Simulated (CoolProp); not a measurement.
A single-stage vapour-compression cycle with the fluid: evaporating at 291.15 K (dew point), condensing at 323.15 K (bubble point), superheat 8 K, subcooling 2 K, compressor efficiency 0.8, no pressure losses. The same conditions are run with several fluids, on thermodynamics alone (safety and materials aside).

Model: reference Helmholtz-energy equation of state of each fluid (methanol: de Reuck 1993; R1234yf: Lemmon 2022; C3F8 (R218): Lemmon 2006; sulfur dioxide: Gao 2016; carbonyl sulfide: Lemmon 2006; R142b: Lemmon 2006), in CoolProp.

```tsv
fluid	cooling COP	pressure ratio	discharge temperature (K)	refrigerating effect (kJ/kg)	volumetric capacity (kJ/m³)
methanol	6.53	4.76	410.6	1120	171
R1234yf	5.89	2.33	331.6	116	3420
C3F8 (R218)	4.96	2.26	325.3	51.2	?
sulfur dioxide	6.41	2.73	382.0	327	2740
carbonyl sulfide	?	?	360.1	217	6480
R142b	6.41	2.52	337.2	174	?
```

Problem. What belongs in the gaps?

Solution. 
- C3F8 (R218), volumetric capacity (kJ/m³): 3360
- carbonyl sulfide, cooling COP: 6.07
- carbonyl sulfide, pressure ratio: 2.12
- R142b, volumetric capacity (kJ/m³): 2050
